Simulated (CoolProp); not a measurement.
CHF3 (R23) at 293.15 K and 6.66 MPa is throttled through a valve to 2.46 MPa with no heat exchange. Each further row changes one setting.

The numbers come from the reference Helmholtz-energy equation of state, Penoncello 2003 in CoolProp.

```tsv
case	temperature change (K)	final phase	final density (kg/m³)
as stated	-20.5	two-phase, vapour fraction 0.231	368
outlet pressure 0.738 MPa	-58.8	two-phase, vapour fraction 0.458	66.4
outlet pressure 3.2 MPa	-10.5	two-phase, vapour fraction 0.116	614
```
